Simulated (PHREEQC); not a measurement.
PHREEQC input (ion-association model, phreeqc.dat):

```
SOLUTION 1
  temp 25
  units mol/kgw
  pH 7 charge
  Cl 0.25112
  Zn 0.00056
  S(6) 0.033
  Mg 0.033
END
```

Output (species under 1e-12 mol/kgw left out):

```
Initial solution 1.

-----------------------------Solution composition------------------------------

	Elements           Molality       Moles

	Cl                2.511e-01   2.511e-01
	Mg                3.300e-02   3.300e-02
	S(6)              3.300e-02   3.300e-02
	Zn                5.600e-04   5.600e-04

----------------------------Description of solution----------------------------

                                       pH  =   0.758      Charge balance
                                       pe  =   4.000
    Specific Conductance (µS/cm,  25°C)  = 76447
                        Density (g/cm³)  =   1.00499
                               Volume (L)  =   1.00813
                        Activity of water  =   0.991
                 Ionic strength (mol/kgw)  =   3.220e-01
                       Mass of water (kg)  =   1.000e+00
                 Total alkalinity (eq/kg)  =  -2.500e-01
                       Temperature (°C)  =  25.00
                  Electrical balance (eq)  =   2.387e-15
 Percent error, 100*(Cat-|An|)/(Cat+|An|)  =   0.00
                               Iterations  =   9
                                  Total H  = 1.112624e+02
                                  Total O  = 5.563822e+01

----------------------------Distribution of species----------------------------

                                               Log       Log       Log    mole V
   Species          Molality    Activity  Molality  Activity     Gamma  cm³/mol

   H+              2.240e-01   1.746e-01    -0.650    -0.758    -0.108      0.00
   H2O             5.551e+01   9.908e-01     1.744    -0.004     0.000     18.07
Cl            2.511e-01
   Cl-             2.510e-01   1.708e-01    -0.600    -0.767    -0.167     18.57
   ZnCl+           7.536e-05   5.145e-05    -4.123    -4.289    -0.166    -14.76
   ZnCl2           8.546e-06   9.203e-06    -5.068    -5.036     0.032    102.03
   ZnCl3-          2.584e-06   1.764e-06    -5.588    -5.753    -0.166     14.99
   ZnCl4-2         6.001e-07   1.510e-07    -6.222    -6.821    -0.599    148.23
   ZnOHCl          3.335e-12   3.592e-12   -11.477   -11.445     0.032     (0)
Mg            3.300e-02
   Mg+2            3.067e-02   9.538e-03    -1.513    -2.021    -0.507    -20.75
   MgSO4           2.332e-03   2.511e-03    -2.632    -2.600     0.032      5.84
S(6)          3.300e-02
   HSO4-           2.604e-02   1.907e-02    -1.584    -1.720    -0.135     40.75
   SO4-2           4.597e-03   1.123e-03    -2.337    -2.950    -0.612     16.53
   MgSO4           2.332e-03   2.511e-03    -2.632    -2.600     0.032      5.84
   ZnSO4           2.736e-05   2.946e-05    -4.563    -4.531     0.032     21.71
   Zn(SO4)2-2      9.358e-07   2.690e-07    -6.029    -6.570    -0.541     -8.72
Zn            5.600e-04
   Zn+2            4.446e-04   1.119e-04    -3.352    -3.951    -0.599    -24.34
   ZnCl+           7.536e-05   5.145e-05    -4.123    -4.289    -0.166    -14.76
   ZnSO4           2.736e-05   2.946e-05    -4.563    -4.531     0.032     21.71
   ZnCl2           8.546e-06   9.203e-06    -5.068    -5.036     0.032    102.03
   ZnCl3-          2.584e-06   1.764e-06    -5.588    -5.753    -0.166     14.99
   Zn(SO4)2-2      9.358e-07   2.690e-07    -6.029    -6.570    -0.541     -8.72
   ZnCl4-2         6.001e-07   1.510e-07    -6.222    -6.821    -0.599    148.23
   ZnOHCl          3.335e-12   3.592e-12   -11.477   -11.445     0.032     (0)

------------------------------Saturation indices-------------------------------

  Phase               SI** log IAP   log K(298 K,   1 atm)

  H2(g)            -9.56    -12.67   -3.10  H2
  H2O(g)           -1.51     -0.00    1.50  H2O
  O2(g)           -64.16    -67.06   -2.89  O2
  Zn(OH)2(e)      -13.94     -2.44   11.50  Zn(OH)2

**For a gas, SI = log10(fugacity). Fugacity = pressure * phi / 1 atm.
  For ideal gases, phi = 1.
```

Precipitation was switched off in this run. Rows of some solids may be left out of the saturation table. The pe isn't typed and stays at its default of 4, so the indices of metals, sulfur and redox gases mean little.
